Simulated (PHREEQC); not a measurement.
Model water analysis in mmol/kgw, 20 °C, pH 1.97, pe 12.3: Na 2.14; K 0.0186; Ca 12.2; Mg 0.449; Cl 9.11; S(6) 19.5; Fe(3) 0.0192.

Cl is adjusted to close the charge balance.
Valence states are taken as typed.

The numbers come from PHREEQC with the ion-association model, phreeqc.dat.

**Question.** Give the saturation index SI = log(IAP/K) of Fe(OH)3(a) (Fe(OH)3), Hematite (Fe2O3), Goethite (FeOOH), Gypsum (CaSO4:2H2O), before anything precipitates. Which could form?

**Answer.** Fe(OH)3(a) -5.55; Hematite +2.31; Goethite +0.16; Gypsum -0.13. Supersaturated: Hematite, Goethite. (pH 1.97.)

A positive SI says that a solid can form, not how fast.
